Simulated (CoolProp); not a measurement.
A single-stage vapour-compression cycle with the fluid: evaporating at 250.15 K (dew point), condensing at 320.15 K (bubble point), superheat 8 K, subcooling 5 K, compressor efficiency 0.65, no pressure losses. The same conditions are run with several fluids, on thermodynamics alone (safety and materials aside).

Computed with CoolProp (reference Helmholtz-energy equation of state of each fluid (R21: Platzer 1990; n-butane: Bücker 2006; C3F8 (R218): Lemmon 2006; fluoroethane (R161): Wu 2012; R1123: Akasaka 2020)). The equations of Platzer and Polt are older, rougher fits.

```
fluid                cooling COP  pressure ratio  discharge temperature (K)  refrigerating effect (kJ/kg)  volumetric capacity (kJ/m³)
-------------------  -----------  --------------  -------------------------  ----------------------------  ---------------------------
R21                         1.88            14.9                      424.8                           193                          229
n-butane                    1.77            11.6                      351.0                           263                          286
C3F8 (R218)                 1.04            8.30                      320.3                          33.6                          575
fluoroethane (R161)         1.73            8.53                      391.7                           275                         1220
R1123                       1.36            6.83                      366.9                          99.6                         2190
```
